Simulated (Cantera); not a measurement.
Charge: 1 mol SiH2Cl2, 0.079 mol C3H8, a varied amount of H2, at 1.73 Torr.

These are equilibrium values from Cantera (NASA tables, ideal gas, pure condensed phases), not measurements of a reactor. Candidate condensed phases: C, C6H6, C7H8, C8H18, Si, SiC; 109 gas species. Mutual solubility and eutectic melting of coexisting phases are not modelled. The tables' values for SiCl3 are old estimates. The numbers say what is thermodynamically allowed, not how fast it happens.

Stable condensed phases, one row left out:

```
T in K \ n(H2) in mol
         1.1   2 3.5 6.1  11  18  32  56  98 170
   2648    A   A   A   A   A   A   A   A   A   A
   2548    A   A   A   A   A   A   A   A   A   A
   2448    A   A   A   A   A   A   A   A   A   A
   2348    B   A   A   A   A   A   A   A   A   A
   2248    B   B   B   B   B   A   A   A   A   A
   2148    B   B   B   B   B   B   B   B   A   A
   2048    B   C   C   B   B   B   B   B   B   B
   1848    C   C   C   C   C   C   C   C   C   C
   1748    C   C   C   C   C   C   C   C   C   C
```

A: gas only; B: SiC; C: Si + SiC.

Give the row for 1948 K.

1.1: Si + SiC; 2: Si + SiC; 3.5: Si + SiC; 6.1: Si + SiC; 11: Si + SiC; 18: Si + SiC; 32: Si + SiC; 56: SiC; 98: SiC; 170: SiC.
